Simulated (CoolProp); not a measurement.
The fluid at 293.15 K and 0.0166 MPa is compressed adiabatically to 0.0577 MPa with isentropic efficiency 0.7. The same conditions are run with several fluids, on thermodynamics alone (safety and materials aside).

Computed with CoolProp (reference Helmholtz-energy equation of state of each fluid (R113: Marx 1992; C2F6 (R116): Lemmon 2006; R1234ze(Z): Akasaka 2019; R152A: Outcalt 1996; hydrogen chloride: Thol 2018)).

Question: Rank R113, C2F6 (R116), R1234ze(Z), R152A, hydrogen chloride by work (kJ/kg), highest first.

Answer: hydrogen chloride (143), R152A (70.5), R1234ze(Z) (39.8), C2F6 (R116) (32.9), R113 (23.8)

```tsv
fluid	final temperature (K)	final density (kg/m³)
R113	330.0	4.02
C2F6 (R116)	334.8	2.87
R1234ze(Z)	340.3	2.36
R152A	358.5	1.29
hydrogen chloride	471.7	0.537
```
